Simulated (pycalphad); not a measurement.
Source of the numbers: pycalphad with the COST 507 light-alloy database (1999); pressure 1 atm. The database dates from 1999; later assessments differ in places, in temperatures and in the compounds included.

Question: Which phases does Al-14 at.% Zn hold at 169 °C, with what compositions and amounts?

Answer: fcc with 4.2 at.% Zn and hcp (Zn) with 99.60 at.% Zn. The lever rule gives (14 − 4.2)/(99.6 − 4.2) = 0.10 of hcp (Zn) and 0.90 of fcc.

Question: Which phases does Al-58 at.% Zn hold at 444 °C, with what compositions and amounts?

Answer: fcc with 40.8 at.% Zn and liquid with 74.5 at.% Zn. The lever rule gives (58 − 40.8)/(74.5 − 40.8) = 0.51 of liquid and 0.49 of fcc.

Question: Which phases does Al-23 at.% Zn hold at 187 °C, with what compositions and amounts?

Answer: fcc with 5.1 at.% Zn and hcp (Zn) with 99.47 at.% Zn. The lever rule gives (23 − 5.1)/(99.5 − 5.1) = 0.19 of hcp (Zn) and 0.81 of fcc.

Question: Which phases does Al-81 at.% Zn hold at 205 °C, with what compositions and amounts?

Answer: fcc with 6.2 at.% Zn and hcp (Zn) with 99.31 at.% Zn. The lever rule gives (81 − 6.2)/(99.3 − 6.2) = 0.80 of hcp (Zn) and 0.20 of fcc.
